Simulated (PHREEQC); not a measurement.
Predominance of Mn at 25 °C: total Mn 0.0006 mol/kgw, Br 0.02, S(6) 0.0016, in an inert sodium salt; pH is set by adding NaOH or an inert acid, and the ionic strength runs from 0.17 to 0.32 mol/kgw over the map. No CO2 enters from the air. The second axis is pe, inside the stability field of water, with full redox equilibrium. Only these solids could form: Pyrochroite, MnS(Green), Pyrolusite, Manganite, Hausmannite, Bixbyite.  Each point names the form that holds most of the Mn.

Computed with PHREEQC (ion-association model, wateq4f.dat).

At pe = -1, how does the predominant form change with pH (grid from 2 to 13, step 1)?

Mn+2 at pH 2 to 9; Hausmannite (solid) at pH 10 to 13.

At pe = -4, how does the predominant form change with pH (grid from 5 to 13, step 1)?

Mn+2 at pH 5 to 9; Pyrochroite (solid) at pH 10 to 11; Hausmannite (solid) at pH 12 to 13.

Phases and species missing from the database can't appear, and slow reactions may keep a real system off this map.  Bromine and chlorine redox is not in the database.
